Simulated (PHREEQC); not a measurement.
0.21 g of hydrous ferric oxide (600 m²/g; 0.2 weak and 0.005 strong sites per Fe, Dzombak-Morel constants, diffuse double layer) in 1 kg of water with 0.3 mol/kgw of an inert sodium salt and 0.00078 mmol/kgw NaH2PO4, 0.00099 mmol/kgw PbCl2 and 0.062 mmol/kgw NaAsO2, at 25 °C; the pH is set by adding NaOH or the inert anion's acid. No oxygen is let in. The system is closed to CO2. Nothing may precipitate in this run.

All values are PHREEQC results (ion-association model, wateq4f.dat), not measurements.

```csv
pH,P sorbed (%),Pb sorbed (%),As sorbed (%),surface charge σ (C/m²),surface potential ψ (mV)
3,99.9,0.8,42.7,0.347,123
3.38,99.9,4.2,61.8,0.336,121
3.75,99.9,19.1,77.3,0.323,119
4.12,99.9,55.0,87.4,0.308,117
4.5,100.0,86.5,93.1,0.287,113
4.88,100.0,97.1,95.9,0.257,108
5.25,100.0,99.4,97.2,0.221,100
5.62,100.0,99.9,98.0,0.183,91
6,100.0,100.0,98.4,0.144,80
6.38,99.9,100.0,98.6,0.110,67
6.75,99.9,100.0,98.7,0.081,54
7.12,99.8,100.0,98.8,0.055,40
7.5,99.4,100.0,98.8,0.032,25
7.88,97.9,100.0,98.8,0.012,9
8.25,93.3,100.0,98.7,-0.007,-6
8.62,80.1,100.0,98.4,-0.027,-21
9,53.3,100.0,97.6,-0.049,-36
```

Species that the database lacks are ignored. H3PO4, which wateq4f.dat lacks, is added to it with the constant of phreeqc.dat. The database has no phosphate complexes of Pb. The oxide is taken as insoluble; below pH 4 it would dissolve.
